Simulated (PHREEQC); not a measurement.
0.16 g of hydrous ferric oxide (600 m²/g; 0.2 weak and 0.005 strong sites per Fe, Dzombak-Morel constants, diffuse double layer) in 1 kg of water with 0.005 mol/kgw of an inert sodium salt and 9.9e-06 mol MnCl2 and 0.00016 mol NaAsO2, at 25 °C; the pH is set by adding NaOH or the inert anion's acid. No oxygen is let in. No CO2 enters from the air. Precipitation was switched off in this run.

The series has 13 steps of pH, from 4 to 10.

Computed with PHREEQC (ion-association model, wateq4f.dat).

**Question.** Near which pH is half of the Mn sorbed, and on which side is more sorbed?

**Answer.** Near pH 7.0, with more sorbed at higher pH.

Complexes and solids missing from the database can't appear.
